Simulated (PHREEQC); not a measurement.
Dissolve 58 mmol/kgw CdI2, 170 mmol/kgw NaBr, 0.035 mmol/kgw Na2B4O7 and 2.7 mmol/kgw FeCl2 at 20 °C. Closed to the air; pH follows from the charge balance.

Computed with PHREEQC (ion-association model, wateq4f.dat).

| quantity | before | after |
|---|---|---|
| pH | 8.09 | 8.20 |
| ionic strength (mol/kgw) | 0.222 | 0.555 |
| Br- (mol/kgw) | 0.133 | 0.283 |
| I- (mol/kgw) | 0.0778 | 0.0915 |
| Cl- (mol/kgw) | 0.00491 | 0.00516 |
| FeOH+ (mol/kgw) | 3.08e-5 | 3.27e-5 |
| SI of Halite (NaCl) | -4.93 | -8.36 |

What was changed between the two runs?
A) temperature from 20 to 55 °C
B) Na2B4O7 replaced by NaHSO4 at the same molality
C) NaBr replaced by SrBr2 at the same molality
D) CdI2 from 0.058 to 0.116 mol/kgw
E) Na2B4O7 left out

C, NaBr replaced by SrBr2 at the same molality

Precipitation was switched off in this run.
